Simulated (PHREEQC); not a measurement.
Dissolve 0.0049 mol SrCl2, 0.0011 mol Na2SO4 and 0.0026 mol NaCl per kg of water at 48 °C. Closed to the air; pH follows from the charge balance.

Model: ion-association model, phreeqc.dat, run in PHREEQC.

No solid was allowed to form.

Task: What specific conductance does the model give?

Result: specific conductance 2560 µS/cm.

Task: In which forms is Sr present?

Result: Sr+2 94 %, SrSO4 6.1 % of the Sr.

Saturation is exceeded, for instance for Celestite; the values hold only as long as no solid forms. Away from 25 °C the constants follow the database's enthalpies or fits; those with neither stay at their 25 °C values.
